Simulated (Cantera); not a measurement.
Input: 1 mol SiCl₄, 0.45 mol N₂O, a varied amount of H₂, equilibrated at 13300 Pa.

Equilibrium computed with Cantera from the NASA thermochemical tables; the gas is ideal and each condensed phase is pure. Candidate condensed phases: H₂O, NH₄Cl, Si, SiO₂, Si₂N₂O, Si₃N₄; 47 gas species. Mutual solubility and eutectic melting of coexisting phases are not modelled. The tables' values for SiCl₃ are old estimates. The tables hold silica as quartz up to 1696 K and as liquid above; real silica turns to tridymite and cristobalite and melts near 1996 K. The numbers say what is thermodynamically allowed, not how fast it happens.

Question: What condenses at these points (T in K, n(H₂) in mol): (1748, 13); (1223, 13); (1523, 3.2); (1148, 8); (1148, 3.2); (1523, 0.52)?

Answer: 
| T (K) | n(H₂) in mol | condensed phases | Si condensed (%) |
|---|---|---|---|
| 1748 | 13 | Si₂N₂O | 38.8 |
| 1223 | 13 | Si₂N₂O | 90.0 |
| 1523 | 3.2 | SiO₂ + Si₂N₂O | 79.6 |
| 1148 | 8 | SiO₂ + Si₂N₂O | 90.0 |
| 1148 | 3.2 | SiO₂ + Si₂N₂O | 87.4 |
| 1523 | 0.52 | SiO₂ | 22.5 |
